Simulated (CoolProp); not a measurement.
A single-stage vapour-compression cycle with the fluid: evaporating at 316.15 K (dew point), condensing at 355.15 K (bubble point), superheat 0 K, subcooling 5 K, compressor efficiency 0.6, no pressure losses. The same conditions are run with several fluids, on thermodynamics alone (safety and materials aside).

Values from CoolProp's reference Helmholtz-energy equation of state of each fluid (1,2-dichloroethane: Thol 2015; cyclopentane: Gedanitz 2015; isobutene: Lemmon 2005; R22: Kamei 1995; isopentane: Lemmon 2006; R123: Younglove 1994).

Question: Rank 1,2-dichloroethane, cyclopentane, isobutene, R22, isopentane, R123 by cooling COP, highest first.

Answer: 1,2-dichloroethane (4.53), cyclopentane (4.42), R123 (4.24), isopentane (4.14), isobutene (4.01), R22 (3.47)

| fluid | pressure ratio | discharge temperature (K) | refrigerating effect (kJ/kg) | volumetric capacity (kJ/m³) |
|---|---|---|---|---|
| 1,2-dichloroethane | 4.12 | 392.9 | 300 | 268 |
| cyclopentane | 3.24 | 371.7 | 326 | 737 |
| isobutene | 2.51 | 362.3 | 249 | 3090 |
| R22 | 2.31 | 380.8 | 113 | 8080 |
| isopentane | 2.88 | 355.2 | 247 | 1200 |
| R123 | 3.02 | 364.1 | 127 | 1340 |

The compression ends wet for: isopentane.
